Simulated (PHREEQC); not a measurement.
PHREEQC input (ion-association model, phreeqc.dat):

```
SOLUTION 1
  temp 25
  units mol/kgw
  pH 7 charge
  S(-2) 0.0023
  Na 0.0046
  C(4) 1 CO2(g) -1
END
```

Output (species under 1e-10 mol/kgw left out):

```
Initial solution 1.

-----------------------------Solution composition------------------------------

	Elements           Molality       Moles

	C(4)              7.457e-03   7.457e-03  Equilibrium with CO2(g)
	Na                4.600e-03   4.600e-03
	S(-2)             2.300e-03   2.300e-03

----------------------------Description of solution----------------------------

                                       pH  =   6.397      Charge balance
                                       pe  =   4.000
    Specific Conductance (µS/cm,  25°C)  = 422
                        Density (g/cm³)  =   0.99734
                               Volume (L)  =   1.00325
                        Activity of water  =   1.000
                 Ionic strength (mol/kgw)  =   4.592e-03
                       Mass of water (kg)  =   1.000e+00
                 Total alkalinity (eq/kg)  =   4.600e-03
                       Total CO2 (mol/kg)  =   7.457e-03
                       Temperature (°C)  =  25.00
                  Electrical balance (eq)  =  -3.371e-11
 Percent error, 100*(Cat-|An|)/(Cat+|An|)  =  -0.00
                               Iterations  =   9
                                  Total H  = 1.110206e+02
                                  Total O  = 5.552519e+01

----------------------------Distribution of species----------------------------

                                               Log       Log       Log    mole V
   Species          Molality    Activity  Molality  Activity     Gamma  cm³/mol

   H+              4.284e-07   4.010e-07    -6.368    -6.397    -0.029      0.00
   OH-             2.717e-08   2.524e-08    -7.566    -7.598    -0.032     -4.07
   H2O             5.551e+01   9.998e-01     1.744    -0.000     0.000     18.07
C(4)          7.457e-03
   HCO3-           4.049e-03   3.772e-03    -2.393    -2.423    -0.031     24.73
   CO2             3.397e-03   3.401e-03    -2.469    -2.468     0.000     34.43
   NaHCO3          9.050e-06   9.060e-06    -5.043    -5.043     0.000      1.80
   CO3-2           5.861e-07   4.411e-07    -6.232    -6.355    -0.123     -5.13
   (CO2)2          2.121e-07   2.123e-07    -6.674    -6.673     0.000     68.87
   NaCO3-          3.774e-08   3.509e-08    -7.423    -7.455    -0.032     -0.98
Na            4.600e-03
   Na+             4.591e-03   4.272e-03    -2.338    -2.369    -0.031     -1.43
   NaHCO3          9.050e-06   9.060e-06    -5.043    -5.043     0.000      1.80
   NaCO3-          3.774e-08   3.509e-08    -7.423    -7.455    -0.032     -0.98
S(-2)         2.300e-03
   H2S             1.759e-03   1.761e-03    -2.755    -2.754     0.000     37.16
   HS-             5.408e-04   5.023e-04    -3.267    -3.299    -0.032     20.64
   S-2             2.015e-10   1.513e-10    -9.696    -9.820    -0.124     (0)

------------------------------Saturation indices-------------------------------

  Phase               SI** log IAP   log K(298 K,   1 atm)

  CO2(g)           -1.00     -2.47   -1.47  CO2	 Pressure   0.1 atm, phi 0.999
  H2(g)           -20.84    -23.94   -3.10  H2
  H2O(g)           -1.50     -0.00    1.50  H2O
  H2S(g)           -1.70     -9.70   -7.99  H2S
  O2(g)           -41.60    -44.49   -2.89  O2
  Sulfur           13.16     18.04    4.88  S

**For a gas, SI = log10(fugacity). Fugacity = pressure * phi / 1 atm.
  For ideal gases, phi = 1.
```

No solid was allowed to form. Species that the database lacks are ignored. Rows of some solids may be left out of the saturation table. The pe isn't typed and stays at its default of 4, so the indices of metals, sulfur and redox gases mean little.
